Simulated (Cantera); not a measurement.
A perfectly stirred reactor is fed with 0.229 % C₂H₄, 0.269 % O₂, 99.5 % N₂, at 7500 Torr; it is held at 1300 K, and followed from long to short residence time.

Computed with Cantera and GRI-Mech 3.0 (53 species, 325 reactions). GRI-Mech 3.0 was tuned for natural gas; its chemistry of ethylene as a main component is partial and can be far from experiment.

Predict: x(C₂H₄) at τ = 0.700 s; x(O₂) at τ = 0.700 s; x(N₂O) at τ = 0.700 s; x(CO₂) at τ = 0.700 s; x(C₂H₄) at τ = 8.80 ms; x(O₂) at τ = 8.80 ms; x(N₂O) at τ = 8.80 ms; x(HCO) at τ = 8.80 ms; x(CO₂) at τ = 8.80 ms.


```
Item                       Value
----------------------  --------
x(C₂H₄) at τ = 0.700 s  0.000147
x(O₂) at τ = 0.700 s    0.000125
x(N₂O) at τ = 0.700 s    5.69e-9
x(CO₂) at τ = 0.700 s   0.000602
x(C₂H₄) at τ = 8.80 ms  0.000618
x(O₂) at τ = 8.80 ms    0.000725
x(N₂O) at τ = 8.80 ms    2.16e-8
x(HCO) at τ = 8.80 ms    5.50e-9
x(CO₂) at τ = 8.80 ms   0.000249
```
